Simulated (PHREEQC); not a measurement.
# Acid mine or pickling water (model solution)

A made-up water analysis in mmol/kgw, 25 °C, pH 2.48, pe 9.3:

| constituent | mmol/kgw |
|---|---|
| Na | 70.7 |
| K | 0.819 |
| Ca | 0.757 |
| Mg | 2.87 |
| Cl | 22.3 |
| S(6) | 32.6 |
| Ni | 0.0109 |
| Zn | 0.0142 |
| Li | 0.0879 |
| Sr | 2.24 |
| Pb | 0.0943 |

Valence states are taken as typed.

Computed with PHREEQC (ion-association model, wateq4f.dat).

Each row changes one thing in this solution. No solid was allowed to form.

```csv
case,ionic strength (mol/kgw),Na+ (mol/kgw),SO4-2 (mol/kgw),HSO4- (mol/kgw),NaSO4- (mol/kgw),Mg+2 (mol/kgw),SI of Anglesite (PbSO4),SI of Gypsum (CaSO4:2H2O)
as made,0.105,0.0678,0.0235,0.00359,0.00291,0.00160,+0.75,-1.24
all concentrations times 4 at the same typed pH,0.384,0.258,0.0833,?,0.0249,0.00515,?,-0.53
temperature from 25 to 45 °C at the same typed pH,0.101,0.0678,0.0216,0.00519,?,?,+0.60,?
```

Task: Complete the blanks.

Result: 
- all concentrations times 4 at the same typed pH, HSO4- (mol/kgw): 0.00894
- all concentrations times 4 at the same typed pH, SI of Anglesite (PbSO4): +1.33
- temperature from 25 to 45 °C at the same typed pH, NaSO4- (mol/kgw): 0.00294
- temperature from 25 to 45 °C at the same typed pH, Mg+2 (mol/kgw): 0.00135
- temperature from 25 to 45 °C at the same typed pH, SI of Gypsum (CaSO4:2H2O): -1.28

Some of these states are supersaturated (in Celestite, Anglesite, for instance). At this temperature some constants are extrapolated from 25 °C, and those without enthalpy data are left unchanged.
